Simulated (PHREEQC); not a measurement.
Part of a PHREEQC output (ion-association model, wateq4f.dat) (species under 1e-09 mol/kgw left out):

```
Initial solution 1.

-----------------------------Solution composition------------------------------

	Elements           Molality       Moles

	S(6)              2.700e-02   2.700e-02

----------------------------Description of solution----------------------------

                                       pH  =   1.501      Charge balance
                                       pe  =   4.000
                        Activity of water  =   0.999
                 Ionic strength (mol/kgw)  =   4.664e-02
                       Mass of water (kg)  =   1.000e+00
                 Total alkalinity (eq/kg)  =  -5.400e-02
                       Temperature (°C)  =  25.00
                  Electrical balance (eq)  =   8.953e-13
 Percent error, 100*(Cat-|An|)/(Cat+|An|)  =   0.00
                               Iterations  =   9
                                  Total H  = 1.110664e+02
                                  Total O  = 5.561422e+01

----------------------------Distribution of species----------------------------

                                               Log       Log       Log    mole V
   Species          Molality    Activity  Molality  Activity     Gamma  cm³/mol

   H+              3.682e-02   3.154e-02    -1.434    -1.501    -0.067      0.00
   H2O             5.551e+01   9.989e-01     1.744    -0.000     0.000     18.07
S(6)          2.700e-02
   HSO4-           1.718e-02   1.418e-02    -1.765    -1.848    -0.083     (0)
   SO4-2           9.818e-03   4.623e-03    -2.008    -2.335    -0.327     (0)

------------------------------Saturation indices-------------------------------

  Phase               SI** log IAP   log K(298 K,   1 atm)

  H2(g)           -11.00    -14.15   -3.15  H2
  H2O(g)           -1.51     -0.00    1.51  H2O
  O2(g)           -61.18    -64.08   -2.89  O2

**For a gas, SI = log10(fugacity). Fugacity = pressure * phi / 1 atm.
  For ideal gases, phi = 1.
```

**Question.** What share of the S does its main species hold, and what mean charge does dissolved S carry?

**Answer.** HSO4- holds 64 % of the S; over all its species the charge per S is -1.36.

Precipitation was switched off in this run. Rows of some solids may be left out of the saturation table. The pe isn't typed and stays at its default of 4, so the indices of metals, sulfur and redox gases mean little.
